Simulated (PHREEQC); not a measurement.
A made-up water analysis in mg/L, 25 °C, pH 4.02, pe 11.8:

```
constituent   mg/L
-----------  -----
Na             160
K             46.8
Ca            79.8
Mg             103
Cl             222
S(6) as SO4    699
Ba           0.469
Mn(2)         1.46
```

Valence states are taken as typed.

Computed with PHREEQC (ion-association model, phreeqc.dat).

- ionic strength: 0.0276 mol/kgw
- specific conductance: 1970 µS/cm
- total alkalinity: -0.141 meq/kg
- charge-balance error: 0.0 %

```json
[
 {"species": "Na+", "molality": "0.00687", "activity": "0.00588", "log γ": "-0.067"},
 {"species": "Cl-", "molality": "0.00627", "activity": "0.00533", "log γ": "-0.070"},
 {"species": "SO4-2", "molality": "0.00550", "activity": "0.00297", "log γ": "-0.267"},
 {"species": "Mg+2", "molality": "0.00306", "activity": "0.00170", "log γ": "-0.255"},
 {"species": "Ca+2", "molality": "0.00155", "activity": "0.000848", "log γ": "-0.262"},
 {"species": "MgSO4", "molality": "0.00118", "activity": "0.00119", "log γ": "0.003"},
 {"species": "K+", "molality": "0.00117", "activity": "0.000998", "log γ": "-0.071"},
 {"species": "CaSO4", "molality": "0.000445", "activity": "0.000448", "log γ": "0.003"},
 {"species": "H+", "molality": "0.000109", "activity": "9.55e-5", "log γ": "-0.057"},
 {"species": "NaSO4-", "molality": "0.000102", "activity": "8.76e-5", "log γ": "-0.065"},
 {"species": "HSO4-", "molality": "3.23e-5", "activity": "2.76e-5", "log γ": "-0.068"}
]
```

Precipitation was switched off in this run. Examples of supersaturated solids here: Barite. Others may be too. Species that the database lacks are ignored.
